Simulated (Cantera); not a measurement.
A closed system holds: 1 mol TiO₂, 0.76 mol C, 3.9 mol N₂, 4.4 mol CH₄, held at 10.0 mbar.

These are equilibrium values from Cantera (NASA tables, ideal gas, pure condensed phases), not measurements of a reactor. Candidate condensed phases: C, C₆H₆, C₇H₈, C₈H₁₈, H₂O, Ti, TiC, TiN, TiO, TiO₂, Ti₂O₃, Ti₃O₅, Ti₄O₇; 139 gas species. TiC: taken at fixed stoichiometry. Equilibrium is a limit: real reactors are often held back by kinetics, nucleation or transport.

Question: At 2148 K, list the 7 most abundant gas species with their mole fractions, and the condensed phases.

Answer: H₂ 0.567, N₂ 0.256, CO 0.134, H 0.0314, HCN 0.00966, C₂H₂ (acetylene) 0.00109, HNC 0.000705. Condensed: C(graphite) + TiC(s).
